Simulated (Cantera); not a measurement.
An isothermal, constant-pressure homogeneous reactor starts with 0.278 % C2H6, 3.84 % O2, 95.9 % N2, equivalence ratio 0.25, at 950 K and 520000 Pa.

Detailed kinetics in Cantera: GRI-Mech 3.0 (53 species, 325 reactions). Below about 1000 K GRI-Mech 3.0 lacks low-temperature oxidation paths.

x: mole fraction; the columns are a selection and need not sum to one.

| t (s) | x C2H6 | x O2 | x HO2 | x C2H4 | x H2O |
|---|---|---|---|---|---|
| 3.00e-6 | 0.00278 | 0.0384 | <1e-12 | <1e-12 | <1e-12 |
| 2.62e-5 | 0.00278 | 0.0384 | <1e-12 | <1e-12 | <1e-12 |
| 0.000228 | 0.00278 | 0.0384 | 1.33e-11 | 1.32e-11 | 2.21e-12 |
| 0.00199 | 0.00278 | 0.0384 | 6.80e-10 | 6.77e-10 | 1.13e-10 |
| 0.0173 | 0.00278 | 0.0384 | 1.10e-8 | [?] | 2.05e-9 |
| 0.151 | 0.00278 | 0.0384 | 9.77e-8 | [?] | 8.98e-8 |
| 1.32 | 0.00274 | 0.0383 | 8.02e-7 | [?] | 3.78e-5 |
| 11.5 | <1e-12 | 0.0292 | 5.19e-7 | 1.37e-11 | 0.00832 |
| 100 | <1e-12 | 0.0286 | 6.44e-8 | <1e-12 | 0.00833 |

Task: Complete the blanks.

Result: 
- 0.0173, x C2H4: 1.11e-8
- 0.151, x C2H4: 1.71e-7
- 1.32, x C2H4: 3.87e-5
